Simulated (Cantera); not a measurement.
Standard-state values (1 bar) from the NASA 1993 polynomials, evaluated with Cantera. Values are per mole of reaction as written; species without (g) are pure solids or liquids, kept so even where they would boil at 1 bar.

3 Li2O + N2O(g) = 6 Li + 2 NO2(g)

```tsv
T (K)	ΔH° (kJ)	ΔS° (J/K)	ΔG° (kJ)	log10 K	condensed phases
300	1782.9	321.4	1686.5	-293.64	Li2O(s), Li(s)
1323	1781.3	348.7	1319.9	-52.11	Li2O(s), Li(l)
1423	…	…	…	…	Li2O(s), Li(l)
1523	…	…	…	…	Li2O(s), Li(l)
1623	1763.7	336.8	1217.1	-39.17	Li2O(s), Li(l)
1723	1757.5	333.1	1183.6	-35.88	Li2O(s), Li(l)
1823	…	…	…	…	Li2O(s), Li(l)
```

Question: Complete the blanks.

Answer: 
- 1423, ΔH° (kJ): 1775.6
- 1423, ΔS° (J/K): 344.6
- 1423, ΔG° (kJ): 1285.2
- 1423, log10 K: -47.18
- 1523, ΔH° (kJ): 1769.7
- 1523, ΔS° (J/K): 340.6
- 1523, ΔG° (kJ): 1251.0
- 1523, log10 K: -42.90
- 1823, ΔH° (kJ): 1751.3
- 1823, ΔS° (J/K): 329.6
- 1823, ΔG° (kJ): 1150.5
- 1823, log10 K: -32.96
